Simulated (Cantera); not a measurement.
An adiabatic, constant-pressure homogeneous reactor starts with C₂H₄ : O₂ : N₂ = 1 : 3.06 : 11.5 (molar parts), at 1023 K and 3750 Torr.

Cantera simulation using GRI-Mech 3.0 (53 species, 325 reactions); the numbers are that mechanism's predictions, not measurements. GRI-Mech 3.0 was tuned for natural gas; its chemistry of ethylene as a main component is partial and can be far from experiment.

Predict: time of steepest temperature rise; temperature at 6.00 s; equilibrium temperature; x(O₂) at 6.00 s; x(NO) at 6.00 s; x(N₂O) at 6.00 s; x(HCO) at 6.00 s.


```json
{
  "time_of_steepest_temperature_rise": "79.7 ms",
  "temperature at 6.00 s": "2735 K",
  "equilibrium_temperature": "2735 K",
  "x(O₂) at 6.00 s": "0.0169 (gas-phase equilibrium 0.0169)",
  "x(NO) at 6.00 s": "0.00909 (gas-phase equilibrium 0.00909)",
  "x(N₂O) at 6.00 s": "1.08e-6 (gas-phase equilibrium 1.08e-6)",
  "x(HCO) at 6.00 s": "4.32e-8 (gas-phase equilibrium 4.32e-8)"
}
```
